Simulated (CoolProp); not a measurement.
A single-stage vapour-compression cycle with the fluid: evaporating at 307.15 K (dew point), condensing at 355.15 K (bubble point), superheat 0 K, subcooling 8 K, compressor efficiency 0.8, no pressure losses. The same conditions are run with several fluids, on thermodynamics alone (safety and materials aside).

The numbers come from the reference Helmholtz-energy equation of state of each fluid (propylene: Lemmon 2013; n-pentane: Thol 2019; R236FA: Pan 2012; R1234ze(Z): Akasaka 2019; R21: Platzer 1990; 1,2-dichloroethane: Thol 2015) in CoolProp. The equations of Platzer and Polt are older, rougher fits.

### Question
Rank propylene, n-pentane, R236FA, R1234ze(Z), R21, 1,2-dichloroethane by cooling COP, highest first.

### Answer
1,2-dichloroethane (4.73), R21 (4.52), n-pentane (4.35), R1234ze(Z) (4.30), R236FA (3.87), propylene (3.43)

| fluid | pressure ratio | discharge temperature (K) | refrigerating effect (kJ/kg) | volumetric capacity (kJ/m³) |
|---|---|---|---|---|
| propylene | 2.69 | 369.5 | 194 | 5960 |
| n-pentane | 4.10 | 355.1 | 261 | 726 |
| R236FA | 3.59 | 355.1 | 87.4 | 2130 |
| R1234ze(Z) | 3.76 | 359.2 | 146 | 1710 |
| R21 | 3.66 | 380.8 | 181 | 1910 |
| 1,2-dichloroethane | 6.07 | 381.3 | 297 | 185 |

The compression ends wet for: n-pentane; R236FA.
